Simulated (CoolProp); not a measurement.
A single-stage vapour-compression cycle with the fluid: evaporating at 212.15 K (dew point), condensing at 281.15 K (bubble point), superheat 0 K, subcooling 2 K, compressor efficiency 0.9, no pressure losses. The same conditions are run with several fluids, on thermodynamics alone (safety and materials aside).

Values from CoolProp's reference Helmholtz-energy equation of state of each fluid (propylene: Lemmon 2013; R134a: Tillner-Roth 1994; CHF3 (R23): Penoncello 2003; R1123: Akasaka 2020; R22: Kamei 1995; carbonyl sulfide: Lemmon 2006).

| fluid | cooling COP | pressure ratio | discharge temperature (K) | refrigerating effect (kJ/kg) | volumetric capacity (kJ/m³) |
|---|---|---|---|---|---|
| propylene | 2.09 | 14.0 | (withheld) | (withheld) | 386 |
| R134a | 2.08 | (withheld) | 314.7 | 153 | 133 |
| CHF3 (R23) | 1.69 | 10.3 | 338.0 | 121 | 1570 |
| R1123 | (withheld) | 13.3 | 316.7 | 133 | 660 |
| R22 | 2.10 | 18.1 | 349.8 | 171 | 302 |
| carbonyl sulfide | 2.10 | 13.7 | (withheld) | (withheld) | 484 |

**Question.** Complete the blanks.

**Answer.** 
- propylene, discharge temperature (K): 323.2
- propylene, refrigerating effect (kJ/kg): 300
- R134a, pressure ratio: 26.0
- R1123, cooling COP: 1.92
- carbonyl sulfide, discharge temperature (K): 381.9
- carbonyl sulfide, refrigerating effect (kJ/kg): 234
